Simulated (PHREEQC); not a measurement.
PHREEQC input (ion-association model, wateq4f.dat):

```
SOLUTION 1
  temp 45
  units mmol/kgw
  pH 7 charge
  F 1.2
  Ag 1.2
  N(5) 14
  Li 14
END
```

Output (species under 1e-08 mol/kgw left out):

```
Initial solution 1.

-----------------------------Solution composition------------------------------

	Elements           Molality       Moles

	Ag                1.200e-03   1.200e-03
	F                 1.200e-03   1.200e-03
	Li                1.400e-02   1.400e-02
	N(5)              1.400e-02   1.400e-02

----------------------------Description of solution----------------------------

                                       pH  =   6.936      Charge balance
                                       pe  =   4.000
                        Activity of water  =   0.999
                 Ionic strength (mol/kgw)  =   1.519e-02
                       Mass of water (kg)  =   1.000e+00
                 Total alkalinity (eq/kg)  =   3.756e-16
                       Temperature (°C)  =  45.00
                  Electrical balance (eq)  =  -6.827e-11
 Percent error, 100*(Cat-|An|)/(Cat+|An|)  =  -0.00
                               Iterations  =   3
                                  Total H  = 1.110124e+02
                                  Total O  = 5.554822e+01

----------------------------Distribution of species----------------------------

                                               Log       Log       Log    mole V
   Species          Molality    Activity  Molality  Activity     Gamma  cm³/mol

   OH-             3.863e-07   3.387e-07    -6.413    -6.470    -0.057     (0)
   H+              1.294e-07   1.159e-07    -6.888    -6.936    -0.048      0.00
   H2O             5.551e+01   9.995e-01     1.744    -0.000     0.000     18.19
Ag            1.200e-03
   Ag+             1.192e-03   1.048e-03    -2.924    -2.980    -0.056     (0)
   AgNO3           6.558e-06   6.581e-06    -5.183    -5.182     0.002     (0)
   AgF             1.862e-06   1.868e-06    -5.730    -5.729     0.002     (0)
F             1.200e-03
   F-              1.198e-03   1.050e-03    -2.922    -2.979    -0.057     (0)
   AgF             1.862e-06   1.868e-06    -5.730    -5.729     0.002     (0)
   HF              2.645e-07   2.655e-07    -6.578    -6.576     0.002     (0)
Li            1.400e-02
   Li+             1.400e-02   1.241e-02    -1.854    -1.906    -0.052     (0)
N(5)          1.400e-02
   NO3-            1.399e-02   1.224e-02    -1.854    -1.912    -0.058     (0)
   AgNO3           6.558e-06   6.581e-06    -5.183    -5.182     0.002     (0)

------------------------------Saturation indices-------------------------------

  Phase               SI** log IAP   log K(318 K,   1 atm)

  Ag2O             -4.19      7.91   12.10  Ag2O
  AgF:4H2O         -6.71     -5.96    0.75  AgF:4H2O
  AgMetal           5.37     -6.98  -12.35  Ag
  H2(g)           -21.87    -25.10   -3.23  H2
  H2O(g)           -1.03     -0.00    1.03  H2O
  O2(g)           -33.12    -36.13   -3.01  O2

**For a gas, SI = log10(fugacity). Fugacity = pressure * phi / 1 atm.
  For ideal gases, phi = 1.
```

This is a speciation only: nothing precipitates in the calculation. Away from 25 °C the constants follow the database's enthalpies or fits; those with neither stay at their 25 °C values. Rows of some solids may be left out of the saturation table. The pe isn't typed and stays at its default of 4, so the indices of metals, sulfur and redox gases mean little. Solids whose constants lack an enthalpy keep their 25 °C log K in the table.
